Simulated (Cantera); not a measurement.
Standard-state values (1 bar) from the NASA 1993 polynomials, evaluated with Cantera. Values are per mole of reaction as written; species without (g) are pure solids or liquids, kept so even where they would boil at 1 bar.

2 CrN + 2 H₂O(g) ⇌ Cr₂N + 2 H₂(g) + NO₂(g)

```json
[
 {"T (K)": "700", "ΔH° (kJ)": "629.9", "ΔS° (J/K)": "119.6", "ΔG° (kJ)": "546.2", "log10 K": "-40.76"},
 {"T (K)": "800", "ΔH° (kJ)": "631.2", "ΔS° (J/K)": "121.3", "ΔG° (kJ)": "534.1", "log10 K": "-34.88"},
 {"T (K)": "900", "ΔH° (kJ)": "[?]", "ΔS° (J/K)": "[?]", "ΔG° (kJ)": "[?]", "log10 K": "[?]"},
 {"T (K)": "1000", "ΔH° (kJ)": "634.1", "ΔS° (J/K)": "124.6", "ΔG° (kJ)": "509.6", "log10 K": "-26.62"},
 {"T (K)": "1100", "ΔH° (kJ)": "[?]", "ΔS° (J/K)": "[?]", "ΔG° (kJ)": "[?]", "log10 K": "[?]"},
 {"T (K)": "1200", "ΔH° (kJ)": "637.2", "ΔS° (J/K)": "127.4", "ΔG° (kJ)": "484.4", "log10 K": "-21.08"},
 {"T (K)": "1300", "ΔH° (kJ)": "[?]", "ΔS° (J/K)": "[?]", "ΔG° (kJ)": "[?]", "log10 K": "[?]"}
]
```

Task: Complete the blanks.

Result: 
- 900, ΔH° (kJ): 632.6
- 900, ΔS° (J/K): 123.0
- 900, ΔG° (kJ): 521.9
- 900, log10 K: -30.29
- 1100, ΔH° (kJ): 635.6
- 1100, ΔS° (J/K): 126.0
- 1100, ΔG° (kJ): 497.0
- 1100, log10 K: -23.60
- 1300, ΔH° (kJ): 638.9
- 1300, ΔS° (J/K): 128.7
- 1300, ΔG° (kJ): 471.5
- 1300, log10 K: -18.95
